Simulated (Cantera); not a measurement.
A freely propagating, adiabatic, planar premixed flame of 7.75 % C2H4, 19.4 % O2, 72.9 % N2, equivalence ratio 1.2, unburnt at 350 K and 5.00 bar; multicomponent+Soret transport, grid criteria slope 0.08 and curve 0.16, no radiation.

Detailed kinetics in Cantera: GRI-Mech 3.0 (53 species, 325 reactions). GRI-Mech 3.0 was tuned for natural gas; its chemistry of ethylene as a main component is partial and can be far from experiment. Burning velocities carry a grid error of a few per cent, more on coarse grids.

x: mole fraction of selected species; z is measured from the peak of heat release.

```csv
z (mm),T (K),u (m/s),x C2H4,x O2,x NO,x OH,x C2H,x H2O
-0.167,350,0.853,0.0775,0.194,<1e-8,<1e-8,<1e-8,5.90e-6
-0.111,351,0.855,0.0774,0.194,<1e-8,<1e-8,<1e-8,5.83e-5
-0.0833,352,0.860,0.0774,0.193,<1e-8,<1e-8,<1e-8,0.000232
-0.0555,376,0.920,0.0770,0.192,1.88e-8,8.11e-8,<1e-8,0.00213
-0.0278,716,1.78,0.0660,0.165,9.94e-7,3.27e-5,<1e-8,0.0251
-0.0139,1192,3.02,0.0419,0.121,4.81e-6,0.000396,?,0.0564
0,1652,4.27,0.0145,0.0735,1.18e-5,0.00141,?,0.0888
0.0139,1934,5.05,0.00216,0.0404,2.38e-5,0.00339,?,0.109
0.0278,2062,5.38,0.000142,0.0228,3.84e-5,0.00564,?,0.118
0.0555,2148,5.57,1.96e-7,0.0108,5.75e-5,0.00745,?,0.121
0.111,2228,5.73,<1e-8,0.00611,7.18e-5,0.00712,<1e-8,0.121
0.222,2302,5.89,<1e-8,0.00365,8.57e-5,0.00585,<1e-8,0.125
0.444,2360,6.02,<1e-8,0.00188,0.000101,0.00428,<1e-8,0.129
```

### Question
What belongs in the gaps?

### Answer

- -0.0139, x C2H: 3.42e-8
- 0, x C2H: 2.33e-6
- 0.0139, x C2H: 8.75e-6
- 0.0278, x C2H: 4.20e-6
- 0.0555, x C2H: 6.31e-8
